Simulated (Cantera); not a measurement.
Cantera run:

```python
import numpy as np
import cantera as ct

gas_names = """
    H H2 N NH NH2 NH3 N2 N2H2 N2H4 Ti
""".split()
cond_names = """
    Ti(a) Ti(b) Ti(L) TiN(s) TiN(L)
""".split()


# ... load() reads the species with a 1 bar reference pressure and builds the phases ...
atoms = {
    'Ti': {'Ti': 1},
    'NH3': {'N': 1, 'H': 3},
}
top_T = {}  # K; cautious upper limits of use, not melting points


# ... equilibrate(T, P, feed) seeds the gas with the atoms and calls Mixture.equilibrate('TP', solver="vcs", rtol=1e-11, max_steps=5000) ...
results = []
feed = {'Ti': 1, 'NH3': 10}  # mol
T = 1373  # K
P = 1333.22  # Pa
mix = equilibrate(T, P, feed)
results.append((T, P, feed, dict(zip(mix.species_names, mix.species_moles))))
print(gas.report(threshold=0.001))
for i in range(1, mix.n_phases):
    print(f"{mix.phase(i).name:16s} {mix.phase_moles(i):12.5e} mol")
```

Output:

```
       temperature   1373 K
          pressure   1333.2 Pa
           density   0.0009361 kg/m^3
  mean mol. weight   8.0154 kg/kmol
   phase of matter   gas

                          1 kg             1 kmol
                     ---------------   ---------------
          enthalpy        4.0746e+06         3.266e+07  J
   internal energy        2.6504e+06        2.1244e+07  J
           entropy             28810        2.3093e+05  J/K
    Gibbs function       -3.5482e+07        -2.844e+08  J
 heat capacity c_p            4043.8             32413  J/K
 heat capacity c_v            3006.5             24098  J/K

                      mass frac. Y      mole frac. X     chem. pot. / RT
                     ---------------   ---------------   ---------------
                H2           0.19347           0.76921           -22.929
                N2           0.80653           0.23077           -31.528
     [   +8 minor]        4.0445e-06        2.5701e-05

Ti(b)             0.00000e+00 mol
TiN(s)            1.00000e+00 mol
```

Cantera equilibrium calculation (NASA polynomials, part measured and part estimated; ideal gas, pure solids and liquids). TiN: taken at fixed stoichiometry.
